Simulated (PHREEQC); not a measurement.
Solution (25 °C): 0.00018 mol KHCO3, 0.00029 mol NH4Br and 0.0013 mol (NH4)2HPO4 per kg of water. Closed to the air; pH follows from the charge balance.

The numbers come from PHREEQC with the ion-association model, phreeqc.dat.

```json
{
 "pH": "8.01",
 "ionic_strength": "0.00407 mol/kgw",
 "specific_conductance": "348 µS/cm",
 "total_alkalinity": "1.48 meq/kg"
}
```

```json
[
 {"species": "NH4+", "molality": "0.00274", "activity": "0.00255", "log γ": "-0.031"},
 {"species": "HPO4-2", "molality": "0.00115", "activity": "0.000878", "log γ": "-0.118"},
 {"species": "Br-", "molality": "0.000290", "activity": "0.000270", "log γ": "-0.031"},
 {"species": "K+", "molality": "0.000180", "activity": "0.000168", "log γ": "-0.030"},
 {"species": "HCO3-", "molality": "0.000175", "activity": "0.000164", "log γ": "-0.029"},
 {"species": "NH3", "molality": "0.000149", "activity": "0.000149", "log γ": "0.000"},
 {"species": "H2PO4-", "molality": "0.000148", "activity": "0.000138", "log γ": "-0.029"},
 {"species": "CO2", "molality": "3.59e-6", "activity": "3.60e-6", "log γ": "0.000"},
 {"species": "OH-", "molality": "1.11e-6", "activity": "1.04e-6", "log γ": "-0.030"},
 {"species": "CO3-2", "molality": "1.03e-6", "activity": "7.88e-7", "log γ": "-0.117"},
 {"species": "KHPO4-", "molality": "3.07e-7", "activity": "2.87e-7", "log γ": "-0.029"}
]
```

No solid was allowed to form.
